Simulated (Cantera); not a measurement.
Source: NASA polynomial tables (part measured, part estimated), evaluated in Cantera. Values are per mole of reaction as written; species without (g) are pure solids or liquids, kept so even where they would boil at 1 bar. VN, VO: taken at fixed stoichiometry.

6 H(g) + 2 N(g) + V2O3 = 3 H2O(g) + 2 VN, with ΔH° = -2194.5 kJ and ΔS° = -452.6 J/K at 300 K.

Task: How far is the shortcut ΔG° ≈ ΔH°(300 K) − T·ΔS°(300 K) from the full temperature-dependent value at 1850, 1925, 2000, 2075, 2150, 2225 K?

Result: 
| T (K) | shortcut (kJ) | full (kJ) | difference (kJ) | difference in log10 K |
|---|---|---|---|---|
| 1850 | -1357.1 | -1202.2 | -154.9 | 4.37 |
| 1925 | -1323.2 | -1157.4 | -165.8 | 4.50 |
| 2000 | -1289.2 | -1112.3 | -176.9 | 4.62 |
| 2075 | -1255.3 | -1067.2 | -188.1 | 4.74 |
| 2150 | -1221.4 | -1021.9 | -199.5 | 4.85 |
| 2225 | -1187.4 | -976.4 | -211.0 | 4.95 |
The shortcut ignores the heat-capacity change of the reaction.
